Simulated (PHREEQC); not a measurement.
Dissolve 0.056 mol Na2S, 0.23 mol NaCl and 5.7e-05 mol MnCl2 per kg of water at 25 °C. Closed to the air; pH follows from the charge balance.

The numbers come from PHREEQC with the ion-association model, wateq4f.dat.

Question: Give the saturation index SI = log(IAP/K) of Halite (NaCl), MnS(Green) (MnS), before anything precipitates. Which could form?

Answer: Halite -3.01; MnS(Green) +0.14. Supersaturated: MnS(Green). (pH 12.34.)

With this much S-2 the pH rests on the database's HS-/S-2 constant; if that pK is higher, the solution is more alkaline. The database's pK near 12.9 for HS-/S-2 is now thought far too low, so its S-2 is overstated.

A positive SI says that a solid can form, not how fast.
